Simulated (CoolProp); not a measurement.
The fluid at 320.35 K and 14.9 MPa flows at 22 m/s in a round tube of 12.7 mm bore and 15 µm roughness, fully developed (64/Re and Nu = 3.66 if laminar; Colebrook and Gnielinski if turbulent). The same conditions are run with several fluids, on thermodynamics alone (safety and materials aside).

Computed with CoolProp (reference Helmholtz-energy equation of state of each fluid (C3F8 (R218): Lemmon 2006; R1234yf: Lemmon 2022; n-heptane: Span 2003; CH2F2 (R32): Tillner-Roth 1997; R410A: Lemmon 2003)). Blends and air are pseudo-pure fits.

| fluid | Reynolds number | Darcy friction factor | pressure drop (Pa/m) | heat-transfer coefficient (W/(m² K)) | mass flow (kg/h) |
|---|---|---|---|---|---|
| C3F8 (R218) | 1900000 | 0.0206 | 544000 | 41400 | 13900 |
| R1234yf | 1950000 | 0.0206 | 435000 | 48300 | [?] |
| n-heptane | [?] | [?] | 270000 | 33300 | 6780 |
| CH2F2 (R32) | [?] | 0.0206 | [?] | 80500 | 9540 |
| R410A | [?] | 0.0206 | 417000 | [?] | [?] |

**Question.** Fill in the missing entries.

**Answer.** 
- R1234yf, mass flow (kg/h): 11100
- n-heptane, Reynolds number: 517000
- n-heptane, Darcy friction factor: 0.0210
- CH2F2 (R32), Reynolds number: 2420000
- CH2F2 (R32), pressure drop (Pa/m): 373000
- R410A, Reynolds number: 2440000
- R410A, heat-transfer coefficient (W/(m² K)): 66300
- R410A, mass flow (kg/h): 10700

Transport values come from each fluid's own correlations; those of C3F8 (R218), R1234yf, CH2F2 (R32) are estimates that may be off by 10 % or more.
